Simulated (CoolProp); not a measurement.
A single-stage vapour-compression cycle with R1123: evaporating at 232.15 K (dew point), condensing at 252.15 K (bubble point), superheat 5 K, subcooling 0 K, compressor efficiency 0.8, no pressure losses. Each further row changes one setting.

Values from CoolProp's reference Helmholtz-energy equation of state, Akasaka 2020.

```
case                              cooling COP  pressure ratio  discharge temperature (K)  refrigerating effect (kJ/kg)  volumetric capacity (kJ/m³)
--------------------------------  -----------  --------------  -------------------------  ----------------------------  ---------------------------
as stated                                8.39            2.14                      270.5                           187                         2160
evaporating temperature 237.15 K         11.7            1.75                      266.8                           190                         2660
condensing temperature 247.15 K          11.5            1.79                      262.6                           194                         2240
subcooling 5 K                           8.70            2.14                      270.5                           194                         2240
superheat 15 K                           8.32            2.14                      280.9                           195                         2140
compressor efficiency 0.7                7.35            2.14                      274.2                           187                         2160
```
